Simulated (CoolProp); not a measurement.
The fluid at 357.83 K and 10.6 MPa is throttled through a valve to 0.769 MPa with no heat exchange. The same conditions are run with several fluids, on thermodynamics alone (safety and materials aside).

Values from CoolProp's reference Helmholtz-energy equation of state of each fluid (R245fa: Akasaka 2015; cyclopentane: Gedanitz 2015; dimethyl carbonate: Zhou 2011; ethylbenzene: Zhou 2012; acetone: Lemmon 2006).

```csv
fluid,temperature change (K),final phase,final density (kg/m³)
R245fa,-5.7,?,?
cyclopentane,?,liquid,675
dimethyl carbonate,?,liquid,979
ethylbenzene,?,liquid,?
acetone,+2.4,liquid,?
```

**Question.** Complete the blanks.

**Answer.** 
- R245fa, final phase: two-phase, vapour fraction 0.056
- R245fa, final density (kg/m³): 471
- cyclopentane, temperature change (K): +3.0
- dimethyl carbonate, temperature change (K): +2.6
- ethylbenzene, temperature change (K): +3.8
- ethylbenzene, final density (kg/m³): 807
- acetone, final density (kg/m³): 712
